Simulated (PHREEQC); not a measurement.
Solution (35 °C): 0.0087 mol NaHCO3, 0.0029 mol Na2HPO4 and 0.0014 mol NaCl per kg of water. Closed to the air; pH follows from the charge balance.

Computed with PHREEQC (ion-association model, wateq4f.dat).

* **pH**: 8.33
* **ionic strength**: 0.0186 mol/kgw
* **total alkalinity**: 11.6 meq/kg

```tsv
species	molality	activity	log γ
Na+	0.0158	0.0138	-0.059
HCO3-	0.00838	0.00735	-0.057
HPO4-2	0.00272	0.00160	-0.231
Cl-	0.00140	0.00122	-0.061
CO3-2	0.000150	8.88e-5	-0.228
H2PO4-	0.000129	0.000113	-0.057
CO2	6.93e-5	6.96e-5	0.002
NaHCO3	5.67e-5	5.69e-5	0.002
NaHPO4-	4.89e-5	4.29e-5	-0.057
NaCO3-	4.23e-5	3.71e-5	-0.057
OH-	5.10e-6	4.43e-6	-0.061
PO4-3	6.25e-7	1.89e-7	-0.520
H+	5.20e-9	4.63e-9	-0.050
```

This is a speciation only: nothing precipitates in the calculation. Complexes and solids missing from the database can't appear. H3PO4, which wateq4f.dat lacks, is added to it with the constant of phreeqc.dat.
